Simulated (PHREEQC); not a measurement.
Model water analysis in mmol/kgw, 20 °C, pH 2.74, pe 11.1: Na 0.61; K 0.0621; Ca 1.69; Mg 4.84; Cl 4.9; S(6) 6.38; Cu(2) 0.0184; Ba 0.02.

Na is adjusted to close the charge balance.
Valence states are taken as typed.

All values are PHREEQC results (ion-association model, phreeqc.dat), not measurements.

```csv
quantity,before,after
ionic strength (mol/kgw),0.0239,0.0182
SO4-2 (mol/kgw),0.00445,0.00249
Mg+2 (mol/kgw),0.00374,0.00282
Ca+2 (mol/kgw),0.00136,0.00139
HSO4- (mol/kgw),0.000461,0.00155
Cu+2 (mol/kgw),1.43e-5,1.38e-5
SI of Gypsum (CaSO4:2H2O),-1.13,-1.18
SI of Halite (NaCl),-6.72,-7.14
```

**Question.** Name the change that produced these shifts.
A. Ba from 0.02 to 0.04 mmol/kgw
B. Cl from 4.9 to 9.8 mmol/kgw
C. temperature from 20 to 90 °C at the same typed pH

**Answer.** C, temperature from 20 to 90 °C at the same typed pH

This is a speciation only: nothing precipitates in the calculation. Some of these states are supersaturated (in Barite, for instance). Away from 25 °C the constants follow the database's enthalpies or fits; those with neither stay at their 25 °C values.
